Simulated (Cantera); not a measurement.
Cantera run:

```python
import numpy as np
import cantera as ct

gas_names = """
    CL CLO CL2 Mg MgCL MgCL2 MgO Mg2 O O2 O3
""".split()
cond_names = """
    Mg(cr) Mg(L) MgCL2(s) MgCL2(L) MgO(s) MgO(L)
""".split()


# ... load() reads the species with a 1 bar reference pressure and builds the phases ...
atoms = {
    'MgO': {'Mg': 1, 'O': 1},
    'Cl2': {'CL': 2},
    'O2': {'O': 2},
}
top_T = {}  # K; cautious upper limits of use, not melting points


# ... equilibrate(T, P, feed) seeds the gas with the atoms and calls Mixture.equilibrate('TP', solver="gibbs", rtol=1e-10, max_steps=50000) ...
results = []
P = 100000  # Pa
for T in [875, 975, 1075, 1175, 1275, 1375, 1475, 1575, 1675, 1775]:
    for m in [0.39, 0.72, 1.3, 2.4, 4.4, 8, 15]:
        feed = {'MgO': 1, 'Cl2': 4.3, 'O2': m}  # mol
        mix = equilibrate(T, P, feed)
        results.append((T, P, feed, dict(zip(mix.species_names, mix.species_moles))))

for T, P, feed, n in results:
    print(f"{T:7g} {feed['O2']:10.4g}  " + (" + ".join(c for c in cond_names if n.get(c, 0) > 1e-12) or "gas only"))
```

Output:

```
    875       0.39  MgCL2(s) + MgO(s)
    875       0.72  MgCL2(s) + MgO(s)
    875        1.3  MgO(s)
    875        2.4  MgO(s)
    875        4.4  MgO(s)
    875          8  MgO(s)
    875         15  MgO(s)
    975       0.39  MgO(s)
    975       0.72  MgO(s)
    975        1.3  MgO(s)
    975        2.4  MgO(s)
    975        4.4  MgO(s)
    975          8  MgO(s)
    975         15  MgO(s)
   1075       0.39  MgCL2(L) + MgO(s)
   1075       0.72  MgO(s)
   1075        1.3  MgO(s)
   1075        2.4  MgO(s)
   1075        4.4  MgO(s)
   1075          8  MgO(s)
   1075         15  MgO(s)
   1175       0.39  MgCL2(L) + MgO(s)
   1175       0.72  MgO(s)
   1175        1.3  MgO(s)
   1175        2.4  MgO(s)
   1175        4.4  MgO(s)
   1175          8  MgO(s)
   1175         15  MgO(s)
   1275       0.39  MgCL2(L) + MgO(s)
   1275       0.72  MgO(s)
   1275        1.3  MgO(s)
   1275        2.4  MgO(s)
   1275        4.4  MgO(s)
   1275          8  MgO(s)
   1275         15  MgO(s)
   1375       0.39  MgCL2(L) + MgO(s)
   1375       0.72  MgO(s)
   1375        1.3  MgO(s)
   1375        2.4  MgO(s)
   1375        4.4  MgO(s)
   1375          8  MgO(s)
   1375         15  MgO(s)
   1475       0.39  gas only
   1475       0.72  MgO(s)
   1475        1.3  MgO(s)
   1475        2.4  MgO(s)
   1475        4.4  MgO(s)
   1475          8  MgO(s)
   1475         15  MgO(s)
   1575       0.39  gas only
   1575       0.72  gas only
   1575        1.3  gas only
   1575        2.4  gas only
   1575        4.4  gas only
   1575          8  gas only
   1575         15  gas only
   1675       0.39  gas only
   1675       0.72  gas only
   1675        1.3  gas only
   1675        2.4  gas only
   1675        4.4  gas only
   1675          8  gas only
   1675         15  gas only
   1775       0.39  gas only
   1775       0.72  gas only
   1775        1.3  gas only
   1775        2.4  gas only
   1775        4.4  gas only
   1775          8  gas only
   1775         15  gas only
```

Cantera equilibrium calculation (NASA polynomials, part measured and part estimated; ideal gas, pure solids and liquids). Mutual solubility and eutectic melting of coexisting phases are not modelled.
